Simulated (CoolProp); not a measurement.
A single-stage vapour-compression cycle with the fluid: evaporating at 268.15 K (dew point), condensing at 331.15 K (bubble point), superheat 5 K, subcooling 8 K, compressor efficiency 0.6, no pressure losses. The same conditions are run with several fluids, on thermodynamics alone (safety and materials aside).

Values from CoolProp's reference Helmholtz-energy equation of state of each fluid (R115: Lemmon 2016; R1233zd(E): Akasaka 2022; R11: Jacobsen 1992; R125: Lemmon 2005; n-butane: Bücker 2006; R1234ze(E): Thol 2016).

| fluid | cooling COP | pressure ratio | discharge temperature (K) | refrigerating effect (kJ/kg) | volumetric capacity (kJ/m³) |
|---|---|---|---|---|---|
| R115 | 1.55 | 5.26 | 341.6 | 54.0 | 1530 |
| R1233zd(E) | 2.09 | 9.55 | 363.7 | 144 | 326 |
| R11 | 2.18 | 9.19 | 388.8 | 146 | 289 |
| R125 | 1.49 | 5.32 | 352.8 | 65.6 | 2270 |
| n-butane | 2.03 | 7.14 | 354.6 | 264 | 595 |
| R1234ze(E) | 1.89 | 6.78 | 354.6 | 115 | 1110 |
